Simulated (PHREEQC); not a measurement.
NaOH is added in steps, without added water, to 1 kg of water holding 0.077 mol HF, 0.065 mol NH4HF2 and 2.5e-07 mol H4SiO4, at 25 °C. O2 is buffered at 0.21 atm. CO2 from the air is kept out. No solid was allowed to form.

Base run: PHREEQC, ion-association model, wateq4f.dat. Each further column changes one thing. The table gives F- (mol/kgw).

```
NaOH added (mol)    base  database phreeqc.dat  metal-ligand complexes left out  Debye-Hückel limiting law  all activity coefficients set to 1
----------------  ------  --------------------  -------------------------------  -------------------------  ----------------------------------
0                 0.0501                0.0465                           0.0501                     0.0505                              0.0497
0.033             0.0780                0.0745                           0.0787                     0.0786                              0.0775
0.066              0.110                 0.107                            0.112                      0.111                               0.108
0.099              0.145                 0.145                            0.149                      0.147                               0.142
0.121              0.172                 0.172                            0.177                      0.173                               0.167
0.154              0.198                 0.198                            0.206                      0.200                               0.191
0.187              0.196                 0.196                            0.206                      0.199                               0.188
0.22               0.195                 0.195                            0.206                      0.198                               0.185
```

wateq4f.dat counts part of the HF as a dimer, H2F2, which phreeqc.dat doesn't know; its constant is uncertain. SiF6-2 is the database's only silicon fluoride. phreeqc.dat and wateq4f.dat share most of their constants, so their agreement is no independent check.
